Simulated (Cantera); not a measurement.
# Formation from one mole of O2

Standard-state values (1 bar) from the NASA 1993 polynomials, evaluated with Cantera. Values are per mole of reaction as written; species without (g) are pure solids or liquids, kept so even where they would boil at 1 bar.

2 Hg + O2(g) = 2 HgO

```tsv
T (K)	ΔH° (kJ)	ΔS° (J/K)	ΔG° (kJ)	log10 K
300	-181.6	-216.6	-116.6	20.30
475	-179.8	-212.1	-79.0	8.69
525	-178.9	-210.3	-68.4	6.81
575	-177.9	-208.5	-58.0	5.27
625	-176.8	-206.7	-47.6	3.98
675	-175.6	-204.9	-37.3	2.89
```

0.8 Ta + O2(g) = 0.4 Ta2O5

| T (K) | ΔH° (kJ) | ΔS° (J/K) | ΔG° (kJ) | log10 K |
|---|---|---|---|---|
| 300 | -818.4 | -181.0 | -764.1 | 133.04 |
| 475 | -817.1 | -177.7 | -732.7 | 80.57 |
| 525 | -816.5 | -176.6 | -723.8 | 72.02 |
| 575 | -816.0 | -175.5 | -715.0 | 64.95 |
| 625 | -815.3 | -174.5 | -706.3 | 59.03 |
| 675 | -814.7 | -173.5 | -697.6 | 53.98 |

1.333 B + O2(g) = 0.6667 B2O3(g)

```json
[
 {"T (K)": "300", "ΔH° (kJ)": "-557.3", "ΔS° (J/K)": "-23.7", "ΔG° (kJ)": "-550.2", "log10 K": "95.80"},
 {"T (K)": "475", "ΔH° (kJ)": "-557.5", "ΔS° (J/K)": "-24.2", "ΔG° (kJ)": "-546.0", "log10 K": "60.04"},
 {"T (K)": "525", "ΔH° (kJ)": "-557.6", "ΔS° (J/K)": "-24.4", "ΔG° (kJ)": "-544.8", "log10 K": "54.20"},
 {"T (K)": "575", "ΔH° (kJ)": "-557.8", "ΔS° (J/K)": "-24.7", "ΔG° (kJ)": "-543.6", "log10 K": "49.38"},
 {"T (K)": "625", "ΔH° (kJ)": "-557.9", "ΔS° (J/K)": "-24.9", "ΔG° (kJ)": "-542.3", "log10 K": "45.33"},
 {"T (K)": "675", "ΔH° (kJ)": "-558.1", "ΔS° (J/K)": "-25.2", "ΔG° (kJ)": "-541.1", "log10 K": "41.87"}
]
```

2 Sr + O2(g) = 2 SrO

```json
[
 {"T (K)": "300", "ΔH° (kJ)": "-1184.1", "ΔS° (J/K)": "-204.0", "ΔG° (kJ)": "-1122.9", "log10 K": "195.50"},
 {"T (K)": "475", "ΔH° (kJ)": "-1182.2", "ΔS° (J/K)": "-199.3", "ΔG° (kJ)": "-1087.6", "log10 K": "119.60"},
 {"T (K)": "525", "ΔH° (kJ)": "-1181.6", "ΔS° (J/K)": "-198.0", "ΔG° (kJ)": "-1077.6", "log10 K": "107.22"},
 {"T (K)": "575", "ΔH° (kJ)": "-1180.9", "ΔS° (J/K)": "-196.8", "ΔG° (kJ)": "-1067.8", "log10 K": "97.00"},
 {"T (K)": "625", "ΔH° (kJ)": "-1180.3", "ΔS° (J/K)": "-195.7", "ΔG° (kJ)": "-1058.0", "log10 K": "88.42"},
 {"T (K)": "675", "ΔH° (kJ)": "-1179.6", "ΔS° (J/K)": "-194.7", "ΔG° (kJ)": "-1048.2", "log10 K": "81.11"}
]
```
